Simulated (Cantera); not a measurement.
## Thermodynamics of titanium nitride, carbide and oxide coatings, feed Ti(NMe2)4 + O2

A closed system holds: 1 mol Ti(NMe2)4, a varied amount of O2, at 1325 °C and 0.00133 bar.

Equilibrium computed with Cantera from the NASA thermochemical tables; the gas is ideal and each condensed phase is pure. Candidate condensed phases: C, C6H6, C7H8, C8H18, H2O, Ti, TiC, TiN, TiO, TiO2, Ti2O3, Ti3O5, Ti4O7; 139 gas species. The feed counts by its element totals alone. Mutual solubility and eutectic melting of coexisting phases are not modelled. TiN, TiC: taken at fixed stoichiometry. Condensed phases not in the tables: solid solutions among these carbides, nitrides and lower oxides. Kinetics and transport are ignored.

```tsv
n(O2) (mol)	x H2	x H2O	x CO	x CO2	x O2	x N2	n C(graphite)	n TiC(s)	n TiN(s)	n Ti2O3(s)	n TiO2(rutile)
0.26	0.825	3.48e-8	0.0358	5.04e-10	<1e-12	0.137	6.47	1.00	0	0	0
0.37	0.813	4.81e-8	0.0502	9.91e-10	<1e-12	0.135	6.25	1.00	0	0	0
0.53	0.795	6.60e-8	0.0703	1.95e-9	<1e-12	0.132	5.93	1.00	0	0	0
0.75	0.773	8.82e-8	0.0967	3.68e-9	<1e-12	0.129	5.49	1.00	0	0	0
1.1	0.739	1.18e-7	0.136	7.25e-9	<1e-12	0.123	4.79	1.00	0	0	0
1.5	0.705	1.47e-7	0.176	1.22e-8	<1e-12	0.117	3.99	1.00	0	0	0
2.2	0.651	1.84e-7	0.239	2.25e-8	<1e-12	0.108	2.59	1.00	0	0	0
3.1	0.593	2.15e-7	0.307	3.71e-8	<1e-12	0.0987	0.789	1.00	0	0	0
4.5	0.549	6.66e-5	0.366	1.48e-5	<1e-12	0.0839	0	0	0.334	0.333	0
6.4	0.443	0.101	0.338	0.0258	1.65e-9	0.0909	0	0	0	0	1.00
9.2	0.260	0.285	0.266	0.0971	3.76e-8	0.0909	0	0	0	0	1.00
13	0.0701	0.475	0.112	0.252	1.44e-6	0.0909	0	0	0	0	1.00
19	0.000209	0.460	0.000417	0.307	0.153	0.0766	0	0	0	0	1.00
```
x: gas mole fraction; n: condensed amount in mol.

From 0.26 mol O2 to 3.1 mol O2 the condensed part is C(graphite) + TiC(s). At 4.5 mol O2 the condensed part is TiN(s) + Ti2O3(s). From 6.4 mol O2 to 19 mol O2 the condensed part is TiO2(rutile).
